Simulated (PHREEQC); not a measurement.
Part of a PHREEQC output (ion-association model, phreeqc.dat) (species under 1e-09 mol/kgw left out):

```
Initial solution 1.

-----------------------------Solution composition------------------------------

	Elements           Molality       Moles

	Cl                4.800e-02   4.800e-02
	F                 1.000e-01   1.000e-01
	K                 4.800e-02   4.800e-02
	Na                1.520e-01   1.520e-01
	S(6)              5.200e-02   5.200e-02

----------------------------Description of solution----------------------------

                                       pH  =   3.187      Charge balance
                                       pe  =   4.000
    Specific Conductance (µS/cm,  50°C)  = 27144
                        Density (g/cm³)  =   0.99884
                               Volume (L)  =   1.01520
                        Activity of water  =   0.994
                 Ionic strength (mol/kgw)  =   2.243e-01
                       Mass of water (kg)  =   1.000e+00
                 Total alkalinity (eq/kg)  =  -5.200e-02
                       Temperature (°C)  =  50.00
                  Electrical balance (eq)  =  -6.532e-12
 Percent error, 100*(Cat-|An|)/(Cat+|An|)  =  -0.00
                               Iterations  =   7
                                  Total H  = 1.110644e+02
                                  Total O  = 5.571422e+01

----------------------------Distribution of species----------------------------

                                               Log       Log       Log    mole V
   Species          Molality    Activity  Molality  Activity     Gamma  cm³/mol

   H+              8.278e-04   6.505e-04    -3.082    -3.187    -0.105      0.00
   H2O             5.551e+01   9.936e-01     1.744    -0.003     0.000     18.23
Cl            4.800e-02
   Cl-             4.800e-02   3.342e-02    -1.319    -1.476    -0.157     18.73
F             1.000e-01
   HF              4.213e-02   4.437e-02    -1.375    -1.353     0.022     13.33
   F-              4.132e-02   2.838e-02    -1.384    -1.547    -0.163     -0.98
   HF2-            7.466e-03   5.461e-03    -2.127    -2.263    -0.136     23.14
   NaF             1.612e-03   1.698e-03    -2.793    -2.770     0.022      7.96
K             4.800e-02
   K+              4.364e-02   3.020e-02    -1.360    -1.520    -0.160      9.98
   KSO4-           4.365e-03   3.186e-03    -2.360    -2.497    -0.137     34.86
Na            1.520e-01
   Na+             1.421e-01   1.040e-01    -0.847    -0.983    -0.136      0.00
   NaSO4-          8.295e-03   6.054e-03    -2.081    -2.218    -0.137     16.74
   NaF             1.612e-03   1.698e-03    -2.793    -2.770     0.022      7.96
S(6)          5.200e-02
   SO4-2           3.777e-02   1.004e-02    -1.423    -1.998    -0.575     18.17
   NaSO4-          8.295e-03   6.054e-03    -2.081    -2.218    -0.137     16.74
   KSO4-           4.365e-03   3.186e-03    -2.360    -2.497    -0.137     34.86
   HSO4-           1.574e-03   1.151e-03    -2.803    -2.939    -0.136     41.76

------------------------------Saturation indices-------------------------------

  Phase               SI** log IAP   log K(323 K,   1 atm)

  H2(g)           -14.49    -17.62   -3.14  H2
  H2O(g)           -0.92     -0.00    0.92  H2O
  Halite           -4.05     -2.46    1.59  NaCl
  O2(g)           -46.67    -49.70   -3.03  O2
  Sylvite          -4.01     -3.00    1.02  KCl

**For a gas, SI = log10(fugacity). Fugacity = pressure * phi / 1 atm.
  For ideal gases, phi = 1.
```

What share of the F does its main species hold, and what mean charge does dissolved F carry?

HF holds 42 % of the F; over all its species the charge per F is -0.49.

This is a speciation only: nothing precipitates in the calculation. Away from 25 °C the constants follow the database's enthalpies or fits; those with neither stay at their 25 °C values. Rows of some solids may be left out of the saturation table. The pe isn't typed and stays at its default of 4, so the indices of metals, sulfur and redox gases mean little. The printed conductance leaves out ions that have no diffusion coefficient in the database. Solids whose constants lack an enthalpy keep their 25 °C log K in the table.
